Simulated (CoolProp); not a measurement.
The fluid at 288.6 K and 3.59 MPa (liquid) is heated at constant pressure to 354.9 K. The same conditions are run with several fluids, on thermodynamics alone (safety and materials aside).

Computed with CoolProp (reference Helmholtz-energy equation of state of each fluid (R1123: Akasaka 2020; R114: Platzer 1990; R1234ze(Z): Akasaka 2019; diethyl ether: Thol 2014; cyclohexane: Zhou 2014)). The equations of Platzer and Polt are older, rougher fits.

```
fluid          heat (kJ/kg)  final phase  final density (kg/m³)
-------------  ------------  -----------  ---------------------
R1123                   204          gas                    134
R114                   67.6       liquid                   1280
R1234ze(Z)             88.3       liquid                   1070
diethyl ether           159       liquid                    644
cyclohexane             130       liquid                    723
```
